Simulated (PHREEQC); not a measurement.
KI is added in steps, without added water, to 1 kg of water holding 0.009 mol/kgw CdCl2, 0.055 mol/kgw NaCl and 0.066 mol/kgw HCl, at 25 °C. Oxygen is held at 0.21 atm. CO2 from the air is kept out. Solids allowed: Cd(OH)2, CdOHCl, Halite. Others were left out.

Base run: PHREEQC, ion-association model, wateq4f.dat. Each further column changes one thing. The table gives CdCl+ (mol/kgw).

```
KI added (mol)      base  HCl from 0.066 to 0.033 mol/kgw  NaCl from 0.055 to 0.0825 mol/kgw  diluted 10-fold with water  no solid may form
--------------  --------  -------------------------------  ---------------------------------  --------------------------  -----------------
0                0.00575                          0.00582                            0.00565                           ?            0.00575
0.02333          0.00474                          0.00454                            0.00481                    0.000147            0.00474
0.04667          0.00379                          0.00346                            0.00396                     7.63e-5            0.00379
0.07             0.00300                          0.00264                                  ?                     4.69e-5            0.00300
0.08167          0.00268                                ?                                  ?                     3.83e-5            0.00268
0.105            0.00214                          0.00180                            0.00236                     2.70e-5            0.00214
0.1283           0.00173                          0.00142                            0.00193                     2.01e-5            0.00173
0.1517           0.00141                          0.00115                            0.00160                     1.56e-5            0.00141
0.175            0.00116                         0.000936                            0.00133                     1.24e-5            0.00116
0.1983          0.000974                         0.000776                            0.00112                     1.01e-5           0.000974
0.21            0.000895                         0.000711                            0.00103                     9.23e-6           0.000895
0.2333          0.000760                         0.000601                           0.000883                     7.75e-6           0.000760
0.2567          0.000652                         0.000513                           0.000760                     6.59e-6           0.000652
0.28            0.000565                         0.000443                           0.000660                     5.67e-6           0.000565
```

**Question.** Some entries are withheld; supply them.

**Answer.** 
- 0, diluted 10-fold with water: 0.000391
- 0.07, NaCl from 0.055 to 0.0825 mol/kgw: 0.00322
- 0.08167, HCl from 0.066 to 0.033 mol/kgw: 0.00231
- 0.08167, NaCl from 0.055 to 0.0825 mol/kgw: 0.00290
